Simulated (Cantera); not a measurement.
A Cantera script and what it prints.

```python
import numpy as np
import cantera as ct

gas_names = """
    C CH CH2 CH3 CH4 CN C2 C2H C2H2,acetylene C2H2,vinylidene C2H3,vinyl CH3CN C2H4 C2H5 C2H6 CCN CNC
    C2N2 C3 C3H3,propargyl C3H4,allene C3H4,propyne C3H4,cyclo- C3H5,allyl C3H6,propylene C3H6,cyclo-
    C3H7,n-propyl C3H7,i-propyl C3H8 C4 C4H2 C4H4,1,3-cyclo- C4H6,butadiene C4H6,2-butyne C4H6,cyclo-
    C4H8,1-butene C4H8,cis2-buten C4H8,tr2-butene C4H8,isobutene C4H8,cyclo- C4H9,n-butyl C4H9,i-butyl
    C4H9,s-butyl C4H9,t-butyl C4H10,isobutane C4H10,n-butane C4N2 C5 C5H6,1,3cyclo- C5H8,cyclo-
    C5H10,1-pentene C5H10,cyclo- C5H11,pentyl C5H11,t-pentyl C5H12,n-pentane C5H12,i-pentane
    CH3C(CH3)2CH3 C6H2 C6H5,phenyl C6H6 C6H10,cyclo- C6H12,1-hexene C6H12,cyclo- C6H13,n-hexyl
    C7H7,benzyl C7H8 C7H14,1-heptene C7H15,n-heptyl C7H16,n-heptane C8H8,styrene C8H10,ethylbenz
    C8H16,1-octene C8H17,n-octyl C8H18,isooctane C8H18,n-octane C9H19,n-nonyl C10H8,naphthale
    C10H21,n-decyl C12H9,o-bipheny C12H10,bipheny H HCN HCCN HNC H2 N NH NH2 NH3 N2 N2H2 N2H4 Ti
""".split()
cond_names = """
    C(gr) C6H6(L) C7H8(L) C8H18(L),n-octa Ti(a) Ti(b) Ti(L) TiC(s) TiC(L) TiN(s) TiN(L)
""".split()


def load(file, names, dense=False):
    # The tables refer to 1 bar. Condensed volumes are neglected.
    table = {s.name: s for s in ct.Species.list_from_file(file)}
    out = []
    for n in names:
        d = dict(table[n].input_data)
        d["thermo"] = dict(d["thermo"], **{"reference-pressure": 1e5})
        if dense:
            d["equation-of-state"] = {"model": "constant-volume", "density": "1e6 g/cm^3"}
        out.append(ct.Species.from_dict(d))
    return out


gas = ct.Solution(thermo="ideal-gas", species=load("nasa_gas.yaml", gas_names))
cond = {s.name: ct.Solution(thermo="fixed-stoichiometry", species=[s], name=s.name)
        for s in load("nasa_condensed.yaml", cond_names, dense=True)}
atoms = {
    'Ti(NMe2)4': {'Ti': 1, 'C': 8, 'H': 24, 'N': 4},
    'N2': {'N': 2},
    'H2': {'H': 2},
}
top_T = {'C(gr)': 4500}  # K; cautious upper limits of use, not melting points


def equilibrate(T, P, feed):
    n = {}
    for name, mol in feed.items():
        for a, k in atoms[name].items():
            n[a] = n.get(a, 0.0) + k * mol
    gas.TPX = T, P, n
    mass = sum(n.values()) * gas.mean_molecular_weight
    gas.equilibrate("TP")
    valid = [c for c in cond.values() if c.min_temp <= T <= top_T.get(c.name, c.max_temp)]
    mix = ct.Mixture([(gas, mass / gas.mean_molecular_weight)] + [(c, 0.0) for c in valid])
    mix.T, mix.P = T, P
    mix.equilibrate("TP", solver="vcs", rtol=1e-11, max_steps=5000)
    return mix


results = []
feed = {'Ti(NMe2)4': 1, 'N2': 22, 'H2': 1.5}  # mol
P = 180  # Pa
for T in [1023, 1173, 1323, 1473, 1623, 1773, 1923, 2073, 2223]:
    mix = equilibrate(T, P, feed)
    results.append((T, P, feed, dict(zip(mix.species_names, mix.species_moles))))

top = {s: max(r[3][s] / sum(r[3][g] for g in gas_names) for r in results) for s in gas_names}
cols = sorted((s for s in top if top[s] > 0.0001), key=lambda s: -top[s])[:8]
seen = [c for c in cond_names if any(r[3].get(c, 0) > 1e-12 for r in results)]
print("log10 of partial pressures in bar; condensed amounts in mol")
print(f"{'T/K':>10s}" + "".join(f"{s[:9]:>10s}" for s in cols + seen))
for T, P, feed, n in results:
    ng = sum(n[g] for g in gas_names)
    print(f"{T:10.4g}" + "".join(f"{np.log10(max(n[s] / ng * P / 1e5, 1e-99)):10.3f}" for s in cols)
          + "".join(f"{n.get(c, 0):10.4g}" for c in seen))
```

Output:

```
log10 of partial pressures in bar; condensed amounts in mol
       T/K        N2        H2         H       HCN       HNC C2H2,acet        CN     C(gr)    TiC(s)    TiN(s)
      1023    -2.942    -3.183    -9.974    -8.191   -10.950   -11.861   -18.630     7.999         0         1
      1173    -2.942    -3.183    -8.520    -7.323    -9.685   -10.396   -15.763     7.999         0         1
      1323    -2.942    -3.183    -7.391    -6.654    -8.709    -9.266   -13.550     7.995         0         1
      1473    -2.939    -3.189    -6.492    -6.124    -7.935    -8.376   -11.789     6.984         1         0
      1623    -2.939    -3.190    -5.755    -5.693    -7.305    -7.648   -10.358     6.956         1         0
      1773    -2.940    -3.193    -5.143    -5.337    -6.784    -7.047    -9.172     6.897         1         0
      1923    -2.943    -3.203    -4.627    -5.041    -6.350    -6.548    -8.174     6.788         1         0
      2073    -2.950    -3.225    -4.193    -4.799    -5.988    -6.137    -7.324     6.609    0.9999         0
      2223    -2.962    -3.274    -3.830    -4.607    -5.694    -5.811    -6.593     6.345    0.9992         0
```

These are equilibrium values from Cantera (NASA tables, ideal gas, pure condensed phases), not measurements of a reactor. The feed counts by its element totals alone. TiN, TiC: taken at fixed stoichiometry. Condensed phases not in the tables: solid solutions among these carbides, nitrides and lower oxides.
